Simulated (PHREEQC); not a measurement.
# Buffer: an equilibrium model

Dissolve 2.6 mmol/kgw KH2PO4 and 3 mmol/kgw KOH at 25 °C. Closed to the air; pH follows from the charge balance.

Computed with PHREEQC (ion-association model, wateq4f.dat).

Each row changes one thing in this solution. This is a speciation only: nothing precipitates in the calculation.

| case | pH | ionic strength (mol/kgw) |
|---|---|---|
| as made | 10.49 | 0.00827 |
| diluted 2-fold with water | 10.24 | 0.00412 |
| temperature from 25 to 60 °C | 9.58 | 0.00818 |
| KH2PO4 left out | 11.45 | 0.00300 |
| KH2PO4 from 0.0026 to 0.0039 mol/kgw | 7.59 | 0.00985 |
| KOH from 0.003 to 0.0033 mol/kgw | 10.74 | 0.00866 |
| temperature from 25 to 85 °C | 9.09 | 0.00816 |
| temperature from 25 to 35 °C | 10.21 | 0.00823 |
| KOH replaced by KI at the same molality | 4.92 | 0.00563 |

Complexes and solids missing from the database can't appear. H3PO4, which wateq4f.dat lacks, is added to it with the constant of phreeqc.dat. At this temperature some constants are extrapolated from 25 °C, and those without enthalpy data are left unchanged.
